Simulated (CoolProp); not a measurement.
A single-stage vapour-compression cycle with the fluid: evaporating at 265.15 K (dew point), condensing at 334.15 K (bubble point), superheat 5 K, subcooling 0 K, compressor efficiency 0.7, no pressure losses. The same conditions are run with several fluids, on thermodynamics alone (safety and materials aside).

Values from CoolProp's reference Helmholtz-energy equation of state of each fluid (neopentane: Lemmon 2006; R11: Jacobsen 1992; n-perfluoropentane: Gao 2022; R1234ze(E): Thol 2016; R115: Lemmon 2016).

### Question
Rank neopentane, R11, n-perfluoropentane, R1234ze(E), R115 by cooling COP, highest first.

### Answer
R11 (2.13), neopentane (1.77), R1234ze(E) (1.69), n-perfluoropentane (1.19), R115 (1.16)

| fluid | pressure ratio | discharge temperature (K) | refrigerating effect (kJ/kg) | volumetric capacity (kJ/m³) |
|---|---|---|---|---|
| neopentane | 9.20 | 336.5 | 176 | 297 |
| R11 | 11.4 | 381.1 | 134 | 235 |
| n-perfluoropentane | 14.0 | 334.2 | 32.0 | 84.8 |
| R1234ze(E) | 8.19 | 350.8 | 96.6 | 828 |
| R115 | 6.20 | 340.2 | 37.7 | 972 |

The compression ends wet for: n-perfluoropentane.
